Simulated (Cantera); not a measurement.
An adiabatic, constant-pressure homogeneous reactor starts with C2H4 : O2 : N2 = 1 : 2.14 : 6.86 (molar parts), equivalence ratio 1.4, at 1348 K and 0.260 bar. Integrator tolerance rtol = 1e-08.

Cantera simulation using GRI-Mech 3.0 (53 species, 325 reactions); the numbers are that mechanism's predictions, not measurements. GRI-Mech 3.0 was tuned for natural gas; its chemistry of ethylene as a main component is partial and can be far from experiment.

**Question.** What does this change do: initial temperature 1348 to 1200 K?

**Answer.** 
| quantity | before | after |
|---|---|---|
| time of steepest temperature rise | 0.212 ms | 0.654 ms |
| temperature at 0.300 s | 2753 K | 2711 K |
| equilibrium temperature | 2753 K | 2711 K |
| x(C2H4) at 0.300 s | <1e-12 (gas-phase equilibrium <1e-12) | <1e-12 (gas-phase equilibrium <1e-12) |
| x(O2) at 0.300 s | 0.00748 (gas-phase equilibrium 0.00748) | 0.00616 (gas-phase equilibrium 0.00616) |
| x(N2O) at 0.300 s | 1.42e-7 (gas-phase equilibrium 1.42e-7) | 1.22e-7 (gas-phase equilibrium 1.22e-7) |
| x(O) at 0.300 s | 0.00767 (gas-phase equilibrium 0.00767) | 0.00586 (gas-phase equilibrium 0.00586) |
| x(H) at 0.300 s | 0.0289 (gas-phase equilibrium 0.0289) | 0.0244 (gas-phase equilibrium 0.0244) |
| x(OH) at 0.300 s | 0.0188 (gas-phase equilibrium 0.0188) | 0.0164 (gas-phase equilibrium 0.0164) |
| x(NO) at 0.300 s | 0.00570 (gas-phase equilibrium 0.00570) | 0.00488 (gas-phase equilibrium 0.00488) |

**Question.** What does this change do: initial temperature 1348 to 1075 K?

**Answer.** 
| quantity | before | after |
|---|---|---|
| time of steepest temperature rise | 0.212 ms | 9.77 ms |
| temperature at 0.300 s | 2753 K | 2673 K |
| equilibrium temperature | 2753 K | 2673 K |
| x(C2H4) at 0.300 s | <1e-12 (gas-phase equilibrium <1e-12) | <1e-12 (gas-phase equilibrium <1e-12) |
| x(O2) at 0.300 s | 0.00748 (gas-phase equilibrium 0.00748) | 0.00504 (gas-phase equilibrium 0.00504) |
| x(N2O) at 0.300 s | 1.42e-7 (gas-phase equilibrium 1.42e-7) | 1.05e-7 (gas-phase equilibrium 1.05e-7) |
| x(O) at 0.300 s | 0.00767 (gas-phase equilibrium 0.00767) | 0.00452 (gas-phase equilibrium 0.00452) |
| x(H) at 0.300 s | 0.0289 (gas-phase equilibrium 0.0289) | 0.0210 (gas-phase equilibrium 0.0210) |
| x(OH) at 0.300 s | 0.0188 (gas-phase equilibrium 0.0188) | 0.0144 (gas-phase equilibrium 0.0144) |
| x(NO) at 0.300 s | 0.00570 (gas-phase equilibrium 0.00570) | 0.00419 (gas-phase equilibrium 0.00419) |

**Question.** What does this change do: constant volume in place of constant pressure?

**Answer.** 
```json
[
 {"quantity": "time of steepest temperature rise", "before": "0.212 ms", "after": "0.196 ms"},
 {"quantity": "temperature at 0.300 s", "before": "2753 K", "after": "2946 K"},
 {"quantity": "equilibrium temperature", "before": "2753 K", "after": "2946 K"},
 {"quantity": "x(C2H4) at 0.300 s", "before": "<1e-12 (gas-phase equilibrium <1e-12)", "after": "<1e-12 (gas-phase equilibrium <1e-12)"},
 {"quantity": "x(O2) at 0.300 s", "before": "0.00748 (gas-phase equilibrium 0.00748)", "after": "0.00939 (gas-phase equilibrium 0.00939)"},
 {"quantity": "x(N2O) at 0.300 s", "before": "1.42e-7 (gas-phase equilibrium 1.42e-7)", "after": "3.25e-7 (gas-phase equilibrium 3.25e-7)"},
 {"quantity": "x(O) at 0.300 s", "before": "0.00767 (gas-phase equilibrium 0.00767)", "after": "0.0113 (gas-phase equilibrium 0.0113)"},
 {"quantity": "x(H) at 0.300 s", "before": "0.0289 (gas-phase equilibrium 0.0289)", "after": "0.0359 (gas-phase equilibrium 0.0359)"},
 {"quantity": "x(OH) at 0.300 s", "before": "0.0188 (gas-phase equilibrium 0.0188)", "after": "0.0238 (gas-phase equilibrium 0.0238)"},
 {"quantity": "x(NO) at 0.300 s", "before": "0.00570 (gas-phase equilibrium 0.00570)", "after": "0.00822 (gas-phase equilibrium 0.00822)"}
]
```
